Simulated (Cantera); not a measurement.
Feed: 1 mol SiC, 0.093 mol CO2, 230 mol N2, equilibrated at 1323 K and 0.150 Pa.

Equilibrium computed with Cantera from the NASA thermochemical tables; the gas is ideal and each condensed phase is pure. Candidate condensed phases: C, Si, SiC, SiO2, Si2N2O, Si3N4; 34 gas species. The numbers say what is thermodynamically allowed, not how fast it happens.

Base state: N2 0.999, CO 0.000608, SiO 0.000200 (mole fractions); condensed: SiC(s).

Q: What changes in the equilibrium state with this change: temperature from 1323 K to 1750 K?

A: 
```json
[
 {"species": "N2", "before": "0.999", "after": "0.995"},
 {"species": "Si", "before": "3.89e-6", "after": "0.00426"},
 {"species": "CO", "before": "0.000608", "after": "0.000804"},
 {"species": "SiO", "before": "0.000200", "after": "8.61e-7"},
 {"species": "SiC2", "before": "<1e-9", "after": "4.60e-5"},
 {"species": "CN", "before": "<1e-9", "after": "1.10e-5"},
 {"species": "SiC(s), mol", "before": "0.953", "after": "0"},
 {"species": "C(graphite), mol", "before": "0", "after": "0.882"}
]
```
